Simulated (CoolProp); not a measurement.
A single-stage vapour-compression cycle with the fluid: evaporating at 197.15 K (dew point), condensing at 224.15 K (bubble point), superheat 0 K, subcooling 5 K, compressor efficiency 0.65, no pressure losses. The same conditions are run with several fluids, on thermodynamics alone (safety and materials aside).

Computed with CoolProp (reference Helmholtz-energy equation of state of each fluid (ethylene: Smukala 2000; R115: Lemmon 2016; C3F8 (R218): Lemmon 2006; CHF3 (R23): Penoncello 2003; nitrous oxide: Lemmon 2006; ethane: Bücker 2006)).

| fluid | cooling COP | pressure ratio | discharge temperature (K) | refrigerating effect (kJ/kg) | volumetric capacity (kJ/m³) |
|---|---|---|---|---|---|
| ethylene | 4.17 | 2.71 | 270.1 | ___ | 2890 |
| R115 | 4.43 | 4.71 | 242.6 | 119 | ___ |
| C3F8 (R218) | ___ | 5.03 | 233.4 | 98.1 | ___ |
| CHF3 (R23) | 4.28 | ___ | ___ | ___ | 1320 |
| nitrous oxide | 4.22 | 3.33 | 292.2 | 321 | 1820 |
| ethane | 4.32 | 3.00 | 264.9 | 415 | ___ |

Complete the blanks.


- ethylene, refrigerating effect (kJ/kg): 380
- R115, volumetric capacity (kJ/m³): 153
- C3F8 (R218), cooling COP: 4.36
- C3F8 (R218), volumetric capacity (kJ/m³): 127
- CHF3 (R23), pressure ratio: 3.52
- CHF3 (R23), discharge temperature (K): 273.7
- CHF3 (R23), refrigerating effect (kJ/kg): 206
- ethane, volumetric capacity (kJ/m³): 1530
